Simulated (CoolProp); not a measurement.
The fluid at 293.15 K and 0.0756 MPa is compressed adiabatically to 0.302 MPa with isentropic efficiency 0.85. The same conditions are run with several fluids, on thermodynamics alone (safety and materials aside).

Model: reference Helmholtz-energy equation of state of each fluid (sulfur dioxide: Gao 2016; R1123: Akasaka 2020; R1234yf: Lemmon 2022; nitrogen: Span 2000; R1234ze(E): Thol 2016), in CoolProp.

| fluid | work (kJ/kg) | final temperature (K) | final density (kg/m³) |
|---|---|---|---|
| sulfur dioxide | 70.5 | 403.3 | 5.87 |
| R1123 | 51.9 | 353.5 | 8.59 |
| R1234yf | 35.8 | 334.8 | 13.0 |
| nitrogen | 174 | 459.9 | 2.21 |
| R1234ze(E) | 35.8 | 335.9 | 12.9 |
